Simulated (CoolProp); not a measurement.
A single-stage vapour-compression cycle with CHF3 (R23): evaporating at 254.15 K (dew point), condensing at 288.15 K (bubble point), superheat 8 K, subcooling 8 K, compressor efficiency 0.85, no pressure losses. Each further row changes one setting.

The numbers come from the reference Helmholtz-energy equation of state, Penoncello 2003 in CoolProp.

```
case                              cooling COP  pressure ratio  discharge temperature (K)  refrigerating effect (kJ/kg)  volumetric capacity (kJ/m³)
--------------------------------  -----------  --------------  -------------------------  ----------------------------  ---------------------------
as stated                                4.79            2.56                      319.8                           138                         8020
evaporating temperature 259.15 K         5.85            2.20                      315.9                           139                         9460
condensing temperature 283.15 K          5.92            2.25                      311.5                           147                         8530
subcooling 13 K                          5.11            2.56                      319.8                           147                         8570
superheat 18 K                           4.74            2.56                      330.8                           148                         7970
compressor efficiency 0.75               4.22            2.56                      323.1                           138                         8020
```
